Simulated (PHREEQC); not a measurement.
## Copper plating or etch bath (model solution)

Make-up at 55 °C: 0.0052 mol CuCl2, 1 mol HNO3 and 0.00017 mol FeCl3 per kg of water. It is in equilibrium with CO2 at log p = -1 (atm). Otherwise closed; pH follows from the charge balance.

Model: ion-association model, phreeqc.dat, run in PHREEQC.

**Question.** Give the saturation index SI = log(IAP/K) of Goethite (FeOOH), Hematite (Fe2O3), before anything precipitates. Which could form?

**Answer.** Goethite -2.72; Hematite -3.29. All of them are undersaturated. (pH 0.14.)

Caution: at this ionic strength the ion-association model is outside its range; a Pitzer model would be the better tool where its parameters exist. Away from 25 °C the constants follow the database's enthalpies or fits; those with neither stay at their 25 °C values.
